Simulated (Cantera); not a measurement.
Standard-state values (1 bar) from the NASA 1993 polynomials, evaluated with Cantera. Values are per mole of reaction as written; species without (g) are pure solids or liquids, kept so even where they would boil at 1 bar. VN, VO: taken at fixed stoichiometry.

**Question.** Between 300 and 2200 K, where is each reaction favourable under standard conditions?
- VO2(g) + NO(g) = VO + NO2(g)
- 5 O(g) + 2 VN = V2O5 + N2(g)

**Answer.** 
- VO2(g) + NO(g) = VO + NO2(g): ΔG° is -197 kJ at 300 K and 127 kJ at 2200 K; it changes sign between 300 and 1400 K. ΔH° is -152 kJ and ΔS° -127 J/K at 2200 K.
- 5 O(g) + 2 VN = V2O5 + N2(g): ΔG° is -2195 kJ at 300 K and -1209 kJ at 2200 K; it stays negative (K > 1). ΔH° is -2299 kJ and ΔS° -495 J/K at 2200 K.
